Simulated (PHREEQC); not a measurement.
Synthetic water in mmol/kgw, 25 °C, pH 3.48, pe 9.9: Na 0.982; K 0.691; Ca 2.45; Mg 1.77; Cl 1.23; S(6) 4.79; Li 0.00564; Sr 0.016; Mn(2) 0.00128.

Na is adjusted to close the charge balance.
Valence states are taken as typed.

All values are PHREEQC results (ion-association model, wateq4f.dat), not measurements.

Question: Give the saturation index SI = log(IAP/K) of Celestite (SrSO4), Gypsum (CaSO4:2H2O), Epsomite (MgSO4:7H2O), before anything precipitates. Which could form?

Answer: Celestite -1.12; Gypsum -0.99; Epsomite -3.59. All of them are undersaturated. (pH 3.48.)

A positive SI says that a solid can form, not how fast.
